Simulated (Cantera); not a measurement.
A closed system holds: 1 mol CCl4, 0.9 mol Si, equilibrated at 0.0100 bar.

Method: chemical equilibrium by Gibbs-energy minimisation in Cantera with the NASA 1993 tables (ideal gas, pure condensed phases). Candidate condensed phases: C, Si, SiC; 24 gas species. The tables' values for SiCl3 are old estimates; treat these amounts as uncertain. Kinetics and transport are ignored. All values below are at 1323 K.

Base state: SiCl4 0.794, Cl2 0.147, Cl 0.0583, SiCl3 3.63e-5 (mole fractions); condensed: C(graphite).

Question: What changes in the equilibrium state with this change: pressure from 0.0100 bar to 0.00560 bar?

Answer: 
```json
[
 {"species": "SiCl4", "before": "0.794", "after": "0.787"},
 {"species": "Cl2", "before": "0.147", "after": "0.137"},
 {"species": "Cl", "before": "0.0583", "after": "0.0752"},
 {"species": "SiCl3", "before": "3.63e-5", "after": "4.98e-5"},
 {"species": "C(graphite), mol", "before": "1.00", "after": "1.00"}
]
```

Question: What changes in the equilibrium state with this change: CCl4 replaced by CHF3?

Answer: 
```json
[
 {"species": "SiF4", "before": "0", "after": "0.584"},
 {"species": "H2", "before": "0", "after": "0.393"},
 {"species": "SiF3", "before": "0", "after": "0.0119"},
 {"species": "SiCl4", "before": "0.794", "after": "0"},
 {"species": "Cl2", "before": "0.147", "after": "0"},
 {"species": "Cl", "before": "0.0583", "after": "0"},
 {"species": "HF", "before": "0", "after": "0.00677"},
 {"species": "SiHF3", "before": "0", "after": "0.00392"},
 {"species": "SiF2", "before": "0", "after": "0.000198"},
 {"species": "SiCl3", "before": "3.63e-5", "after": "0"},
 {"species": "C(graphite), mol", "before": "1.00", "after": "0.853"},
 {"species": "SiC(s), mol", "before": "0", "after": "0.147"}
]
```
The tables' values for SiF3, SiF2 are old estimates; treat these amounts as uncertain. Further candidate phases: C6H6, C7H8, C8H18.
